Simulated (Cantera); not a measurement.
**Equilibrium for silicon oxide and oxynitride deposition: SiH2Cl2 + NO + O2**

A closed system holds: 1 mol SiH2Cl2, 0.17 mol NO, a varied amount of O2, equilibrated at 10.0 Torr.

These are equilibrium values from Cantera (NASA tables, ideal gas, pure condensed phases), not measurements of a reactor. Candidate condensed phases: H2O, NH4Cl, Si, SiO2, Si2N2O, Si3N4; 47 gas species. Mutual solubility and eutectic melting of coexisting phases are not modelled. The tables' values for SiCl3 are old estimates. The tables hold silica as quartz up to 1696 K and as liquid above; real silica turns to tridymite and cristobalite and melts near 1996 K. Equilibrium is a limit: real reactors are often held back by kinetics, nucleation or transport.

Stable condensed phases:

```
T in K \ n(O2) in mol
         0.21 0.27 0.33 0.41 0.51 0.64 0.79 0.98
   1975     A    A    A    B    B    B    B    B
   1900     A    A    A    B    B    B    B    B
   1825     A    A    B    B    B    B    B    B
   1750     A    B    B    B    B    B    B    B
   1675     C    C    B    B    B    B    B    B
   1600     C    C    C    C    C    B    B    B
   1525     C    C    C    C    C    C    B    B
   1450     C    C    C    C    C    C    B    B
   1375     C    C    C    C    C    C    C    B
   1300     C    C    C    C    C    C    C    B
```

A: gas only; B: SiO2; C: SiO2 + Si2N2O.
